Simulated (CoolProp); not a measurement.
A single-stage vapour-compression cycle with the fluid: evaporating at 323.15 K (dew point), condensing at 371.15 K (bubble point), superheat 5 K, subcooling 0 K, compressor efficiency 0.75, no pressure losses. The same conditions are run with several fluids, on thermodynamics alone (safety and materials aside).

Model: reference Helmholtz-energy equation of state of each fluid (water: Wagner 2002; isopentane: Lemmon 2006; R124: de Vries 1995; benzene: Thol 2012; chloromethane (R40): Thol 2014; isobutene: Lemmon 2005), in CoolProp.

Q: Rank water, isopentane, R124, benzene, chloromethane (R40), isobutene by cooling COP, highest first.

A: benzene (4.40), water (4.14), chloromethane (R40) (3.86), isopentane (3.77), isobutene (3.57), R124 (3.14)

```tsv
fluid	pressure ratio	discharge temperature (K)	refrigerating effect (kJ/kg)	volumetric capacity (kJ/m³)
water	7.64	600.4	2190	179
isopentane	3.36	371.2	211	1230
R124	2.95	378.3	71.7	3330
benzene	4.71	389.5	331	348
chloromethane (R40)	2.78	417.4	258	6360
isobutene	2.89	377.1	207	3000
```

The compression ends wet for: isopentane.
